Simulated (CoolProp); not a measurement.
The fluid at 337.16 K and 4.76 MPa is throttled through a valve to 0.327 MPa with no heat exchange. The same conditions are run with several fluids, on thermodynamics alone (safety and materials aside).

Values from CoolProp's reference Helmholtz-energy equation of state of each fluid (CH3F (R41): Lemmon 2006; oxygen: Schmidt 1985; CHF3 (R23): Penoncello 2003; nitrous oxide: Lemmon 2006; ethane: Bücker 2006).

```json
[
 {"fluid": "CH3F (R41)", "temperature change (K)": "?", "final density (kg/m³)": "?"},
 {"fluid": "oxygen", "temperature change (K)": "-9.0", "final density (kg/m³)": "?"},
 {"fluid": "CHF3 (R23)", "temperature change (K)": "?", "final density (kg/m³)": "9.87"},
 {"fluid": "nitrous oxide", "temperature change (K)": "?", "final density (kg/m³)": "?"},
 {"fluid": "ethane", "temperature change (K)": "?", "final density (kg/m³)": "4.20"}
]
```

Q: Some entries are withheld; supply them.

A: 
- CH3F (R41), temperature change (K): -71.3
- CH3F (R41), final density (kg/m³): 5.25
- oxygen, final density (kg/m³): 3.84
- CHF3 (R23), temperature change (K): -49.8
- nitrous oxide, temperature change (K): -43.2
- nitrous oxide, final density (kg/m³): 6.00
- ethane, temperature change (K): -47.6

Above 300 K oxygen's equation is extrapolated.
